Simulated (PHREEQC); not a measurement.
Part of a PHREEQC output (ion-association model, wateq4f.dat) (species under 1e-09 mol/kgw left out):

```
Initial solution 1.

-----------------------------Solution composition------------------------------

	Elements           Molality       Moles

	N(-3)             2.600e-02   2.600e-02
	Si                2.700e-04   2.700e-04

----------------------------Description of solution----------------------------

                                       pH  =  10.746      Charge balance
                                       pe  =   4.000
                        Activity of water  =   1.000
                 Ionic strength (mol/kgw)  =   8.199e-04
                       Mass of water (kg)  =   1.000e+00
                 Total alkalinity (eq/kg)  =   2.600e-02
                       Temperature (°C)  =  25.00
                  Electrical balance (eq)  =  -7.348e-16
 Percent error, 100*(Cat-|An|)/(Cat+|An|)  =  -0.00
                               Iterations  =   8
                                  Total H  = 1.110927e+02
                                  Total O  = 5.550787e+01

----------------------------Distribution of species----------------------------

                                               Log       Log       Log    mole V
   Species          Molality    Activity  Molality  Activity     Gamma  cm³/mol

   OH-             5.762e-04   5.577e-04    -3.239    -3.254    -0.014     (0)
   H2O             5.551e+01   9.995e-01     1.744    -0.000     0.000     18.07
N(-3)         2.600e-02
   NH3             2.518e-02   2.518e-02    -1.599    -1.599     0.000     (0)
   NH4+            8.189e-04   7.927e-04    -3.087    -3.101    -0.014     (0)
Si            2.700e-04
   H3SiO4-         2.407e-04   2.330e-04    -3.619    -3.633    -0.014     (0)
   H4SiO4          2.834e-05   2.835e-05    -4.548    -4.547     0.000     (0)
   H2SiO4-2        1.004e-06   8.834e-07    -5.998    -6.054    -0.056     (0)

------------------------------Saturation indices-------------------------------

  Phase               SI** log IAP   log K(298 K,   1 atm)

  Chalcedony       -1.00     -4.55   -3.55  SiO2
  Cristobalite     -0.96     -4.55   -3.59  SiO2
  H2(g)           -29.49    -32.64   -3.15  H2
  H2O(g)           -1.51     -0.00    1.51  H2O
  NH3(g)           -3.37     -1.60    1.77  NH3
  O2(g)           -24.20    -27.10   -2.89  O2
  Quartz           -0.57     -4.55   -3.98  SiO2
  Silicagel        -1.53     -4.55   -3.02  SiO2
  SiO2(a)          -1.84     -4.55   -2.71  SiO2

**For a gas, SI = log10(fugacity). Fugacity = pressure * phi / 1 atm.
  For ideal gases, phi = 1.
```

Task: What share of the Si does its main species hold, and what mean charge does dissolved Si carry?

Result: H3SiO4- holds 89 % of the Si; over all its species the charge per Si is -0.90.

No solid was allowed to form. Rows of some solids may be left out of the saturation table. The pe isn't typed and stays at its default of 4, so the indices of metals, sulfur and redox gases mean little.
